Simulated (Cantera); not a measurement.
Input (Python, Cantera):

```python
import numpy as np
import cantera as ct

gas = ct.Solution("gri30.yaml")
gas.TPX = 575, 13332, {'C2H4': 1, 'O2': 2.14, 'N2': 8.06}
flame = ct.FreeFlame(gas, width=0.16)
flame.set_refine_criteria(ratio=3, slope=0.08, curve=0.16)
flame.transport_model = "mixture-averaged"
flame.solve(loglevel=0, auto=True)
flame.transport_model = "multicomponent"
flame.soret_enabled = True
flame.solve(loglevel=0, refine_grid=True)
z, T = flame.grid, flame.T
thick = (T[-1] - T[0]) / np.gradient(T, z).max()
show = ['C2H4', 'O2', 'CO2', 'N2O', 'CH2O', 'CH2']
print(f"laminar burning velocity  {flame.velocity[0] * 100:.3f} cm/s")
print(f"burnt temperature         {T[-1]:.1f} K")
print(f"thermal thickness         {thick * 1e3:.4f} mm")
print(f"grid points               {len(z)}")
z0 = z[flame.heat_release_rate.argmax()]
print(f"{'z/mm':>9s}{'T/K':>9s}{'u/(m/s)':>9s}" + "".join(f"{s:>11s}" for s in show))
rows = []
for k in (-3, -2, -1.5, -1, -0.5, -0.25, 0, 0.25, 0.5, 1, 2, 4, 8):
    zz = z0 + k * thick
    rows.append([k * thick, np.interp(zz, z, T), np.interp(zz, z, flame.velocity),
                 *(np.interp(zz, z, flame.X[gas.species_index(s)]) for s in show)])
    print(f"{rows[-1][0] * 1e3:9.3f}{rows[-1][1]:9.1f}{rows[-1][2]:9.3f}" + "".join(f"{x:11.3e}" for x in rows[-1][3:]))
```

Output:

```
laminar burning velocity  272.866 cm/s
burnt temperature         2371.4 K
thermal thickness         1.6323 mm
grid points               169
     z/mm      T/K  u/(m/s)       C2H4         O2        CO2        N2O       CH2O        CH2
   -4.897    575.0    2.729  8.927e-02  1.910e-01  1.905e-09  1.637e-15  1.532e-08  1.525e-17
   -3.265    575.1    2.732  8.920e-02  1.909e-01  6.287e-08  5.250e-15  4.548e-07  6.675e-15
   -2.448    575.8    2.738  8.909e-02  1.906e-01  7.089e-07  9.103e-14  4.362e-06  1.125e-12
   -1.632    586.5    2.800  8.857e-02  1.891e-01  1.932e-05  2.618e-12  7.668e-05  7.642e-10
   -0.816    846.3    4.126  7.678e-02  1.656e-01  1.398e-03  2.336e-10  1.587e-03  3.543e-06
   -0.408   1257.8    6.299  5.017e-02  1.231e-01  5.395e-03  1.356e-09  2.099e-03  2.897e-05
    0.000   1672.2    8.618  1.837e-02  7.542e-02  1.189e-02  4.384e-09  9.895e-04  1.260e-04
    0.408   1960.4   10.276  3.084e-03  4.066e-02  1.961e-02  7.106e-09  3.363e-04  1.963e-04
    0.816   2103.5   11.084  2.442e-04  2.115e-02  2.767e-02  8.623e-09  1.142e-04  1.038e-04
    1.632   2166.5   11.397  4.311e-07  7.832e-03  4.124e-02  9.316e-09  4.417e-06  4.067e-06
    3.265   2180.7   11.426  3.070e-12  4.319e-03  5.273e-02  7.191e-09  3.223e-09  2.935e-09
    6.529   2188.0   11.448  9.092e-17  3.826e-03  5.606e-02  6.613e-09  1.367e-10  1.353e-13
   13.058   2197.1   11.486 -2.162e-18  3.651e-03  5.639e-02  6.763e-09  1.388e-10  1.043e-15
```

Model: GRI-Mech 3.0 (53 species, 325 reactions), integrated in Cantera. GRI-Mech 3.0 was tuned for natural gas; its chemistry of ethylene as a main component is partial and can be far from experiment. Burning velocities carry a grid error of a few per cent, more on coarse grids.
